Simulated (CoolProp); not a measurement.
A single-stage vapour-compression cycle with the fluid: evaporating at 207.15 K (dew point), condensing at 237.15 K (bubble point), superheat 2 K, subcooling 5 K, compressor efficiency 0.85, no pressure losses. The same conditions are run with several fluids, on thermodynamics alone (safety and materials aside).

The numbers come from the reference Helmholtz-energy equation of state of each fluid (R1123: Akasaka 2020; ethane: Bücker 2006; R115: Lemmon 2016; ethylene: Smukala 2000; R13: Platzer 1990; fluoroethane (R161): Wu 2012) in CoolProp. The equations of Platzer and Polt are older, rougher fits.

```tsv
fluid	cooling COP	pressure ratio	discharge temperature (K)	refrigerating effect (kJ/kg)	volumetric capacity (kJ/m³)
R1123	5.33	4.04	264.4	198	757
ethane	5.21	2.98	265.8	394	2170
R115	5.38	4.58	245.5	113	260
ethylene	4.96	2.70	271.5	354	3890
R13	5.22	3.20	257.2	119	1650
fluoroethane (R161)	5.35	4.89	281.0	407	253
```
